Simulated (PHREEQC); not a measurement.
0.41 g of hydrous ferric oxide (600 m²/g; 0.2 weak and 0.005 strong sites per Fe, Dzombak-Morel constants, diffuse double layer) in 1 kg of water with 0.005 mol/kgw of an inert sodium salt, at 25 °C; the pH is set by adding NaOH or the inert anion's acid. Oxygen alone is held at its pressure in air (log pO2 = -0.68). The system is closed to CO2. No solid was allowed to form.

Base run: PHREEQC, ion-association model, wateq4f.dat. Each further column changes one thing. The table gives surface charge σ (C/m²).

```tsv
pH	base	background salt from 0.005 to 0.0005 mol/kgw	oxide from 0.41 to 2 g/kgw	0.00067 mol/kgw MgCl2 added
4	0.184	0.102	0.192	0.200
4.5	0.132	0.064	0.137	0.146
5.5	0.060	0.024	0.061	?
6	0.038	?	0.038	0.043
7	0.013	0.004	0.013	0.015
7.5	0.006	0.002	0.006	0.008
8.5	-0.004	-0.001	-0.004	0.004
9	-0.009	-0.003	-0.009	0.003
10	-0.031	?	-0.031	0.003
10.5	-0.050	-0.023	-0.051	0.002
11.5	-0.132	-0.104	-0.135	0.001
12	-0.215	?	-0.219	-0.001
```

### Question
Complete the blanks.

### Answer

- 5.5, 0.00067 mol/kgw MgCl2 added: 0.068
- 6, background salt from 0.005 to 0.0005 mol/kgw: 0.014
- 10, background salt from 0.005 to 0.0005 mol/kgw: -0.012
- 12, background salt from 0.005 to 0.0005 mol/kgw: -0.199

 In at least one series the solution becomes supersaturated in solids that the run did not let form, among them Brucite.
